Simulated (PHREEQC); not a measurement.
Reverse-osmosis permeate: an equilibrium model

A made-up water analysis in mg/kgw, 25 °C, pH 6.72, pe 12.3:

```json
[
 {"constituent": "Na", "mg/kgw": "1.77"},
 {"constituent": "K", "mg/kgw": "0.98"},
 {"constituent": "Ca", "mg/kgw": "10.6"},
 {"constituent": "Mg", "mg/kgw": "3.63"},
 {"constituent": "Cl", "mg/kgw": "14"},
 {"constituent": "S(6) as SO4", "mg/kgw": "5.06"},
 {"constituent": "Alkalinity as HCO3", "mg/kgw": "28.7"},
 {"constituent": "Br", "mg/kgw": "0.776"},
 {"constituent": "Sr", "mg/kgw": "2.52"},
 {"constituent": "Pb", "mg/kgw": "3.22"}
]
```

Valence states are taken as typed.

Equilibrium calculation in PHREEQC: ion-association model, phreeqc.dat.

Question: Give the saturation index SI = log(IAP/K) of Gypsum (CaSO4:2H2O), Pb(OH)2 (Pb(OH)2), before anything precipitates. Which could form?

Answer: Gypsum -3.45; Pb(OH)2 -0.07. All of them are undersaturated. (pH 6.72.)

A positive SI says that a solid can form, not how fast.
